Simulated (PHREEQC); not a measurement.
0.73 g of hydrous ferric oxide (600 m²/g; 0.2 weak and 0.005 strong sites per Fe, Dzombak-Morel constants, diffuse double layer) in 1 kg of water with 0.3 mol/kgw of an inert sodium salt and 4.3 mmol/kgw CuCl2, at 25 °C; the pH is set by adding NaOH or the inert anion's acid. O2 is buffered at 0.21 atm. CO2 from the air is kept out. Precipitation was switched off in this run.

Base run: PHREEQC, ion-association model, wateq4f.dat. Each further column changes one thing. The table gives Cu sorbed (%).

```tsv
pH	base	background salt from 0.3 to 0.03 mol/kgw	oxide from 0.73 to 3.6 g/kgw
4	1.6	2.0	7.8
4.5	7.3	8.2	29.3
5	22.5	20.6	69.7
6	37.2	32.7	98.5
6.5	38.0	33.3	99.7
7	37.9	31.9	99.9
7.5	36.8	29.5	99.9
8.5	29.8	23.8	99.3
9	25.9	21.9	98.1
9.5	22.9	20.6	95.3
10	20.7	19.8	90.7
11	17.0	18.3	76.2
11.5	14.5	17.2	64.8
12	10.9	15.3	48.6
```

In at least one series the solution becomes supersaturated in solids that the run did not let form, among them Tenorite, Atacamite. The database's constant for dissolved Cu(OH)2 is higher than later reviews accept.
